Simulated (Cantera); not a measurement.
Standard-state values (1 bar) from the NASA 1993 polynomials, evaluated with Cantera. Values are per mole of reaction as written; species without (g) are pure solids or liquids, kept so even where they would boil at 1 bar.

**Question.** Between 300 and 725 K, where is each reaction favourable under standard conditions?
- 2 N(g) + 2 HCl(g) + 3 H₂(g) ⇌ 2 NH₄Cl

**Answer.** 
- 2 N(g) + 2 HCl(g) + 3 H₂(g) ⇌ 2 NH₄Cl: ΔG° is -1125 kJ at 300 K and -756 kJ at 725 K; it stays negative (K > 1). ΔH° is -1377 kJ and ΔS° -856 J/K at 725 K.
